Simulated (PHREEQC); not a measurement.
PHREEQC input (ion-association model, wateq4f.dat):

```
SOLUTION 1
  temp 25
  units mol/kgw
  pH 7 charge
  F 0.2074
  N(-3) 0.0037
  Cl 0.17
END
```

Output (species under 1e-12 mol/kgw left out):

```
Initial solution 1.

-----------------------------Solution composition------------------------------

	Elements           Molality       Moles

	Cl                1.700e-01   1.700e-01
	F                 2.074e-01   2.074e-01
	N(-3)             3.700e-03   3.700e-03

----------------------------Description of solution----------------------------

                                       pH  =   0.871      Charge balance
                                       pe  =   4.000
                        Activity of water  =   0.991
                 Ionic strength (mol/kgw)  =   1.713e-01
                       Mass of water (kg)  =   1.000e+00
                 Total alkalinity (eq/kg)  =  -3.737e-01
                       Temperature (°C)  =  25.00
                  Electrical balance (eq)  =   1.862e-10
 Percent error, 100*(Cat-|An|)/(Cat+|An|)  =   0.00
                               Iterations  =  12
                                  Total H  = 1.114009e+02
                                  Total O  = 5.550622e+01

----------------------------Distribution of species----------------------------

                                               Log       Log       Log    mole V
   Species          Molality    Activity  Molality  Activity     Gamma  cm³/mol

   H+              1.676e-01   1.347e-01    -0.776    -0.871    -0.095      0.00
   H2O             5.551e+01   9.914e-01     1.744    -0.004     0.000     18.07
Cl            1.700e-01
   Cl-             1.700e-01   1.230e-01    -0.770    -0.910    -0.140     (0)
F             2.074e-01
   HF              1.233e-01   1.282e-01    -0.909    -0.892     0.017     (0)
   H2F2            4.119e-02   4.285e-02    -1.385    -1.368     0.017     (0)
   F-              8.823e-04   6.347e-04    -3.054    -3.197    -0.143     (0)
   HF2-            4.341e-04   3.123e-04    -3.362    -3.505    -0.143     (0)
N(-3)         3.700e-03
   NH4+            3.700e-03   2.787e-03    -2.432    -2.555    -0.123     (0)
   NH3             1.179e-11   1.179e-11   -10.928   -10.928     0.000     (0)

------------------------------Saturation indices-------------------------------

  Phase               SI** log IAP   log K(298 K,   1 atm)

  H2(g)            -9.74    -12.89   -3.15  H2
  H2O(g)           -1.51     -0.00    1.51  H2O
  NH3(g)          -12.70    -10.93    1.77  NH3
  O2(g)           -63.71    -66.61   -2.89  O2

**For a gas, SI = log10(fugacity). Fugacity = pressure * phi / 1 atm.
  For ideal gases, phi = 1.
```

No solid was allowed to form. wateq4f.dat counts part of the HF as a dimer, H2F2, which phreeqc.dat doesn't know; its constant is uncertain. Rows of some solids may be left out of the saturation table. The pe isn't typed and stays at its default of 4, so the indices of metals, sulfur and redox gases mean little.
